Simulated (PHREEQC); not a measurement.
Part of a PHREEQC output (ion-association model, wateq4f.dat) (species under 1e-09 mol/kgw left out):

```
Initial solution 1.

-----------------------------Solution composition------------------------------

	Elements           Molality       Moles

	Cl                1.600e-04   1.600e-04
	K                 1.410e-01   1.410e-01
	Na                1.600e-04   1.600e-04
	P                 1.000e-03   1.000e-03

----------------------------Description of solution----------------------------

                                       pH  =  13.007      Charge balance
                                       pe  =   4.000
                        Activity of water  =   0.995
                 Ionic strength (mol/kgw)  =   1.440e-01
                       Mass of water (kg)  =   1.000e+00
                 Total alkalinity (eq/kg)  =   1.400e-01
                       Temperature (°C)  =  25.00
                  Electrical balance (eq)  =  -2.516e-15
 Percent error, 100*(Cat-|An|)/(Cat+|An|)  =  -0.00
                               Iterations  =  10
                                  Total H  = 1.111505e+02
                                  Total O  = 5.564827e+01

----------------------------Distribution of species----------------------------

                                               Log       Log       Log    mole V
   Species          Molality    Activity  Molality  Activity     Gamma  cm³/mol

   OH-             1.381e-01   1.012e-01    -0.860    -0.995    -0.135     (0)
   H2O             5.551e+01   9.952e-01     1.744    -0.002     0.000     18.07
Cl            1.600e-04
   Cl-             1.600e-04   1.179e-04    -3.796    -3.928    -0.133     (0)
K             1.410e-01
   K+              1.410e-01   1.039e-01    -0.851    -0.983    -0.133     (0)
   KHPO4-          4.601e-06   3.525e-06    -5.337    -5.453    -0.116     (0)
Na            1.600e-04
   Na+             1.600e-04   1.218e-04    -3.796    -3.914    -0.118     (0)
   NaHPO4-         5.395e-09   4.133e-09    -8.268    -8.384    -0.116     (0)
P             1.000e-03
   PO4-3           9.432e-04   7.970e-05    -3.025    -4.099    -1.073     (0)
   HPO4-2          5.218e-05   1.740e-05    -4.282    -4.759    -0.477     (0)
   KHPO4-          4.601e-06   3.525e-06    -5.337    -5.453    -0.116     (0)
   NaHPO4-         5.395e-09   4.133e-09    -8.268    -8.384    -0.116     (0)

------------------------------Saturation indices-------------------------------

  Phase               SI** log IAP   log K(298 K,   1 atm)

  H2(g)           -34.01    -37.16   -3.15  H2
  H2O(g)           -1.51     -0.00    1.51  H2O
  Halite           -9.42     -7.84    1.58  NaCl
  O2(g)           -15.16    -18.06   -2.89  O2

**For a gas, SI = log10(fugacity). Fugacity = pressure * phi / 1 atm.
  For ideal gases, phi = 1.
```

What share of the P does its main species hold, and what mean charge does dissolved P carry?

PO4-3 holds 94 % of the P; over all its species the charge per P is -2.94.

This is a speciation only: nothing precipitates in the calculation. H3PO4, which wateq4f.dat lacks, is added to it with the constant of phreeqc.dat. Rows of some solids may be left out of the saturation table. The pe isn't typed and stays at its default of 4, so the indices of metals, sulfur and redox gases mean little.
